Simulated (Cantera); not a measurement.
Ignition delay

Mixture: C2H4 : O2 : N2 = 1 : 1.76 : 6.64 (molar parts), equivalence ratio 1.7, at 10.0 bar, adiabatic and at constant volume. Ignition delay is the time to a rise of 400 K.

Model: GRI-Mech 3.0 (53 species, 325 reactions), integrated in Cantera. GRI-Mech 3.0 was tuned for natural gas; its chemistry of ethylene as a main component is partial and can be far from experiment.

```
T0 (K)  delay (ms)
------  ----------
1323        0.0573
1398        0.0150
1473       0.00606
1548       0.00339
1623       0.00224
1698       0.00163
1773       0.00125
```

```json
{
  "apparent activation energy between 1623 and 1773 K": "93 kJ/mol"
}
```
